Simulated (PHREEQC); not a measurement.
Dissolve 2.7 mol/kgw LiCl, 0.037 mol/kgw BaCl2 and 0.13 mol/kgw MgCl2 at 20 °C. Closed to the air; pH follows from the charge balance.

Equilibrium calculation in PHREEQC: Pitzer model, pitzer.dat.

Task: Give the saturation index SI = log(IAP/K) of Brucite (Mg(OH)2), Bischofite (MgCl2:6H2O), before anything precipitates. Which could form?

Result: Brucite -5.84; Bischofite -5.26. All of them are undersaturated.

A positive SI says that a solid can form, not how fast.
